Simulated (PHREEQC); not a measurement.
PHREEQC input (ion-association model, phreeqc.dat):

```
SOLUTION 1
  temp 25
  units mol/kgw
  pH 7 charge
  S(6) 0.016
  Cl 0.28
  Cu(2) 0.14
  C(4) 1 CO2(g) 0
END
```

Output (species under 1e-08 mol/kgw left out):

```
Initial solution 1.

-----------------------------Solution composition------------------------------

	Elements           Molality       Moles

	C(4)              3.100e-02   3.100e-02  Equilibrium with CO2(g)
	Cl                2.800e-01   2.800e-01
	Cu(2)             1.400e-01   1.400e-01
	S(6)              1.600e-02   1.600e-02

----------------------------Description of solution----------------------------

                                       pH  =   1.659      Charge balance
                                       pe  =   4.000
    Specific Conductance (µS/cm,  25°C)  = 28909
                        Density (g/cm³)  =   1.01529
                               Volume (L)  =   1.00637
                        Activity of water  =   0.992
                 Ionic strength (mol/kgw)  =   3.883e-01
                       Mass of water (kg)  =   1.000e+00
                 Total alkalinity (eq/kg)  =  -3.200e-02
                       Total CO2 (mol/kg)  =   3.100e-02
                       Temperature (°C)  =  25.00
                  Electrical balance (eq)  =   1.055e-09
 Percent error, 100*(Cat-|An|)/(Cat+|An|)  =   0.00
                               Iterations  =  11
                                  Total H  = 1.110445e+02
                                  Total O  = 5.563223e+01

----------------------------Distribution of species----------------------------

                                               Log       Log       Log    mole V
   Species          Molality    Activity  Molality  Activity     Gamma  cm³/mol

   H+              2.839e-02   2.195e-02    -1.547    -1.659    -0.112      0.00
   H2O             5.551e+01   9.921e-01     1.744    -0.003     0.000     18.07
C(4)          3.100e-02
   CO2             3.095e-02   3.384e-02    -1.509    -1.471     0.039     34.43
   (CO2)2          1.922e-05   2.102e-05    -4.716    -4.677     0.039     68.87
   CuHCO3+         1.396e-05   1.020e-05    -4.855    -4.992    -0.136     (0)
   HCO3-           9.631e-07   6.803e-07    -6.016    -6.167    -0.151     26.13
Cl            2.800e-01
   Cl-             2.570e-01   1.715e-01    -0.590    -0.766    -0.176     18.62
   CuCl+           2.064e-02   1.381e-02    -1.685    -1.860    -0.175      1.45
   CuCl2           1.163e-03   1.271e-03    -2.935    -2.896     0.039     31.02
   CuCl3-          1.157e-06   7.736e-07    -5.937    -6.111    -0.175     (0)
Cu(2)         1.400e-01
   Cu+2            1.113e-01   2.991e-02    -0.954    -1.524    -0.571    -25.53
   CuCl+           2.064e-02   1.381e-02    -1.685    -1.860    -0.175      1.45
   CuSO4           6.921e-03   7.569e-03    -2.160    -2.121     0.039     13.09
   CuCl2           1.163e-03   1.271e-03    -2.935    -2.896     0.039     31.02
   CuHCO3+         1.396e-05   1.020e-05    -4.855    -4.992    -0.136     (0)
   CuCl3-          1.157e-06   7.736e-07    -5.937    -6.111    -0.175     (0)
   CuOH+           2.021e-08   1.352e-08    -7.694    -7.869    -0.175     (0)
S(6)          1.600e-02
   CuSO4           6.921e-03   7.569e-03    -2.160    -2.121     0.039     13.09
   SO4-2           5.458e-03   1.239e-03    -2.263    -2.907    -0.644     16.74
   HSO4-           3.621e-03   2.645e-03    -2.441    -2.578    -0.136     40.80

------------------------------Saturation indices-------------------------------

  Phase               SI** log IAP   log K(298 K,   1 atm)

  CO2(g)           -0.00     -1.47   -1.47  CO2	 Pressure   1.0 atm, phi 0.994
  H2(g)           -11.37    -14.47   -3.10  H2
  H2O(g)           -1.51     -0.00    1.50  H2O
  O2(g)           -60.56    -63.45   -2.89  O2

**For a gas, SI = log10(fugacity). Fugacity = pressure * phi / 1 atm.
  For ideal gases, phi = 1.
```

This is a speciation only: nothing precipitates in the calculation. Rows of some solids may be left out of the saturation table. The pe isn't typed and stays at its default of 4, so the indices of metals, sulfur and redox gases mean little. The printed conductance leaves out ions that have no diffusion coefficient in the database.
